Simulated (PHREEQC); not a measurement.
Predominance of Mn at 25 °C: total Mn 0.0005 mol/kgw, in an inert sodium salt; pH is set by adding NaOH or an inert acid, and the ionic strength runs from 0.0035 to 0.14 mol/kgw over the map. No CO2 enters from the air. The second axis is pe, inside the stability field of water, with full redox equilibrium. Only these solids could form: Pyrochroite, Pyrolusite, Manganite, Hausmannite, Bixbyite.  Each point names the form that holds most of the Mn.

All values are PHREEQC results (ion-association model, wateq4f.dat), not measurements.

### Question
At pe = 7, how does the predominant form change with pH (grid from 1 to 13, step 1)?

### Answer
Mn+2 at pH 1 to 7; Bixbyite (solid) at pH 8 to 9; Pyrolusite (solid) at pH 10 to 13.

### Question
At pe = -3, how does the predominant form change with pH (grid from 4 to 13, step 1)?

### Answer
Mn+2 at pH 4 to 9; Pyrochroite (solid) at pH 10; Hausmannite (solid) at pH 11 to 13.

Phases and species missing from the database can't appear, and slow reactions may keep a real system off this map.
